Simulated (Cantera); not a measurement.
A freely propagating, adiabatic, planar premixed flame of C₂H₆ : O₂ : N₂ = 1 : 2.5 : 12.2 (molar parts), unburnt at 525 K and 750 Torr; mixture-averaged transport, grid criteria slope 0.08 and curve 0.16, no radiation.

Detailed kinetics in Cantera: GRI-Mech 3.0 (53 species, 325 reactions). Burning velocities carry a grid error of a few per cent, more on coarse grids.

Question: Predict: laminar burning velocity; thermal thickness; peak x(H); peak x(OH).

Answer: 
```json
{
 "laminar_burning_velocity": "43.9 cm/s",
 "thermal_thickness": "0.586 mm",
 "peak x(H)": "0.00475",
 "peak x(OH)": "0.00117"
}
```
